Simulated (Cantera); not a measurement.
A perfectly stirred reactor is fed with C2H6 : O2 : N2 = 1 : 2.92 : 11 (molar parts), equivalence ratio 1.2, at 2.10 bar; it is adiabatic with a 675 K inlet, and is followed from long to short residence time, starting on the burning branch (τ in s: 0.064, 0.033, 0.017, 0.0091, 0.0048, 0.0025, 0.0013, 0.00068, 0.00036, 0.00019, 9.8e-05, 5.1e-05, 2.7e-05).

Computed with Cantera and GRI-Mech 3.0 (53 species, 325 reactions).

Question: What does this change do: N2 11 to 15 parts?

Answer: 
| quantity | before | after |
|---|---|---|
| blow-out, bracketed by the residence times tried | burning at 27.0 µs, the shortest tried | burning at 98.0 µs, out at 51.0 µs |
| x(C2H6) at τ = 64.0 ms | 1.13e-7 | 3.66e-7 |
| x(O2) at τ = 64.0 ms | 0.000716 | 0.000205 |
| x(NO2) at τ = 64.0 ms | 6.98e-8 | 9.18e-9 |
| x(N2O) at τ = 64.0 ms | 7.96e-8 | 2.95e-8 |
| x(HCN) at τ = 64.0 ms | 9.49e-7 | 2.82e-6 |
| x(C2H6) at τ = 1.30 ms | 4.48e-6 | 9.22e-6 |
| x(O2) at τ = 1.30 ms | 0.00352 | 0.00230 |
| x(NO2) at τ = 1.30 ms | 6.43e-8 | 2.13e-8 |
| x(N2O) at τ = 1.30 ms | 1.13e-7 | 8.72e-8 |
| x(HCN) at τ = 1.30 ms | 6.27e-6 | 1.18e-5 |
